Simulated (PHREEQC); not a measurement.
Solution (20 °C): 0.058 mol/kgw CdI2, 0.17 mol/kgw NaBr, 3.5e-05 mol/kgw Na2B4O7 and 0.0027 mol/kgw FeCl2. Closed to the air; pH follows from the charge balance.

Equilibrium calculation in PHREEQC: ion-association model, wateq4f.dat.

```json
{
  "pH": "8.09",
  "ionic_strength": "0.222 mol/kgw",
  "activity_of_water": "0.992",
  "total_alkalinity": "0.0700 meq/kg"
}
```

```
species  molality  activity   log γ
-------  --------  --------  ------
Na+         0.170     0.126  -0.131
Br-         0.133    0.0993  -0.128
I-         0.0778    0.0579  -0.128
CdBr+      0.0211    0.0157  -0.128
CdI2       0.0129    0.0136   0.022
CdI+       0.0123   0.00915  -0.128
CdBr2     0.00777   0.00817   0.022
Cl-       0.00491   0.00347  -0.151
Cd+2      0.00341   0.00104  -0.513
Fe+2      0.00266  0.000852  -0.495
CdCl+    0.000457  0.000340  -0.128
H3BO3    0.000127  0.000134   0.022
FeOH+     3.08e-5   2.26e-5  -0.135
CdOHCl    1.47e-5   1.54e-5   0.022
H2BO3-    1.29e-5   8.66e-6  -0.172
```

No solid was allowed to form. Species that the database lacks are ignored.
